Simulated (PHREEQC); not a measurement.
Solution (25 °C): 4.4 mmol/kgw Fe2(SO4)3. Closed to the air; pH follows from the charge balance.

Equilibrium calculation in PHREEQC: ion-association model, wateq4f.dat.

Question: Give the saturation index SI = log(IAP/K) of Hematite (Fe2O3), Fe(OH)3(a) (Fe(OH)3), Goethite (FeOOH), before anything precipitates. Which could form?

Answer: Hematite +13.61; Fe(OH)3(a) -0.09; Goethite +5.80. Supersaturated: Hematite, Goethite. (pH 2.88.)

A positive SI says that a solid can form, not how fast.
